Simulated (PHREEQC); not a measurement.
0.72 g of hydrous ferric oxide (600 m²/g; 0.2 weak and 0.005 strong sites per Fe, Dzombak-Morel constants, diffuse double layer) in 1 kg of water with 0.1 mol/kgw of an inert sodium salt and 0.039 mmol/kgw NaAsO2 and 0.32 mmol/kgw NaH2PO4, at 25 °C; the pH is set by adding NaOH or the inert anion's acid. The system is closed to oxygen. CO2 from the air is kept out. Precipitation was switched off in this run.

Computed with PHREEQC (ion-association model, wateq4f.dat).

```
pH    As sorbed (%)  P sorbed (%)  surface charge σ (C/m²)  surface potential ψ (mV)
----  -------------  ------------  -----------------------  ------------------------
3              78.5         100.0                    0.274                       138
3.5            90.6         100.0                    0.252                       134
4              95.8         100.0                    0.223                       128
4.5            97.9         100.0                    0.187                       119
5              98.8         100.0                    0.146                       107
5.5            99.2         100.0                    0.105                        91
6              99.3         100.0                    0.070                        71
6.5            99.4         100.0                    0.041                        49
7              99.5          99.9                    0.019                        25
7.5            99.5          99.3                    0.001                         1
8              99.5          95.9                   -0.017                       -23
8.5            99.5          82.7                   -0.035                       -43
9              99.3          57.4                   -0.052                       -58
9.5            98.7          29.9                   -0.071                       -72
10             96.5          10.3                   -0.098                       -87
10.5           89.0           2.5                   -0.137                      -103
11             67.4           0.5                   -0.189                      -119
```

H3PO4, which wateq4f.dat lacks, is added to it with the constant of phreeqc.dat. The oxide is taken as insoluble; below pH 4 it would dissolve.
